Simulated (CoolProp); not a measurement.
A simple Rankine cycle with isopentane: condensing at 317.15 K, boiler at 0.911 MPa, turbine inlet 499 K, turbine efficiency 0.7, pump efficiency 0.6, no recuperator. Each further row changes one setting.

Values from CoolProp's reference Helmholtz-energy equation of state, Lemmon 2006. It is a short technical equation, of lower accuracy than the large ones.

```
case                             thermal efficiency (%)  net work (kJ/kg)  heat in (kJ/kg)  turbine exit temperature (K)  volume ratio over the turbine
-------------------------------  ----------------------  ----------------  ---------------  ----------------------------  -----------------------------
as stated                                           8.4               ___              713                         469.4                            ___
condensing temperature 309.15 K                     9.4              68.8              731                           ___                           6.79
boiler pressure 0.638 MPa                           6.7               ___              718                         476.3                           3.68
turbine efficiency 0.6                              7.1              50.9              713                         473.0                           5.35
```

Question: Complete the blanks.

Answer: 
- as stated, net work (kJ/kg): 59.8
- as stated, volume ratio over the turbine: 5.30
- condensing temperature 309.15 K, turbine exit temperature (K): 465.3
- boiler pressure 0.638 MPa, net work (kJ/kg): 48.3
